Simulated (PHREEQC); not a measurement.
Part of a PHREEQC output (ion-association model, phreeqc.dat) (species under 1e-09 mol/kgw left out):

```
Initial solution 1.

-----------------------------Solution composition------------------------------

	Elements           Molality       Moles

	C(4)              4.824e-02   4.824e-02
	Cl                3.100e-05   3.100e-05
	K                 4.800e-02   4.800e-02
	Na                5.110e-04   5.110e-04

----------------------------Description of solution----------------------------

                                       pH  =   8.305      Charge balance
                                       pe  =   4.000
    Specific Conductance (µS/cm,  20°C)  = 4443
                        Density (g/cm³)  =   1.00142
                               Volume (L)  =   1.00340
                        Activity of water  =   0.998
                 Ionic strength (mol/kgw)  =   4.920e-02
                       Mass of water (kg)  =   1.000e+00
                 Total alkalinity (eq/kg)  =   4.848e-02
                       Total CO2 (mol/kg)  =   4.824e-02
                       Temperature (°C)  =  20.00
                  Electrical balance (eq)  =  -1.649e-11
 Percent error, 100*(Cat-|An|)/(Cat+|An|)  =  -0.00
                               Iterations  =   6
                                  Total H  = 1.110595e+02
                                  Total O  = 5.565048e+01

----------------------------Distribution of species----------------------------

                                               Log       Log       Log    mole V
   Species          Molality    Activity  Molality  Activity     Gamma  cm³/mol

   OH-             1.695e-06   1.380e-06    -5.771    -5.860    -0.089     -4.11
   H+              5.791e-09   4.954e-09    -8.237    -8.305    -0.068      0.00
   H2O             5.551e+01   9.984e-01     1.744    -0.001     0.000     18.05
C(4)          4.824e-02
   HCO3-           4.707e-02   3.910e-02    -1.327    -1.408    -0.081     24.57
   CO3-2           6.981e-04   3.324e-04    -3.156    -3.478    -0.322     -5.02
   CO2             4.621e-04   4.674e-04    -3.335    -3.330     0.005     34.19
   NaHCO3          9.240e-06   9.345e-06    -5.034    -5.029     0.005      1.80
   NaCO3-          2.402e-06   1.978e-06    -5.619    -5.704    -0.084     -1.15
   (CO2)2          3.345e-09   3.384e-09    -8.476    -8.471     0.005     68.37
Cl            3.100e-05
   Cl-             3.100e-05   2.532e-05    -4.509    -4.597    -0.088     18.08
K             4.800e-02
   K+              4.800e-02   3.913e-02    -1.319    -1.407    -0.089      8.99
Na            5.110e-04
   Na+             4.994e-04   4.130e-04    -3.302    -3.384    -0.082     -1.49
   NaHCO3          9.240e-06   9.345e-06    -5.034    -5.029     0.005      1.80
   NaCO3-          2.402e-06   1.978e-06    -5.619    -5.704    -0.084     -1.15

------------------------------Saturation indices-------------------------------

  Phase               SI** log IAP   log K(293 K,   1 atm)

  CO2(g)           -1.92     -3.33   -1.41  CO2
  H2(g)           -24.65    -27.74   -3.09  H2
  H2O(g)           -1.63     -0.00    1.63  H2O
  Halite           -9.55     -7.98    1.57  NaCl
  O2(g)           -35.69    -38.55   -2.85  O2
  Sylvite          -6.88     -6.00    0.87  KCl

**For a gas, SI = log10(fugacity). Fugacity = pressure * phi / 1 atm.
  For ideal gases, phi = 1.
```

Q: What share of the C does its main species hold, and what mean charge does dissolved C carry?

A: HCO3- holds 98 % of the C; over all its species the charge per C is -1.00.

No solid was allowed to form. Species that the database lacks are ignored. Rows of some solids may be left out of the saturation table. The pe isn't typed and stays at its default of 4, so the indices of metals, sulfur and redox gases mean little.
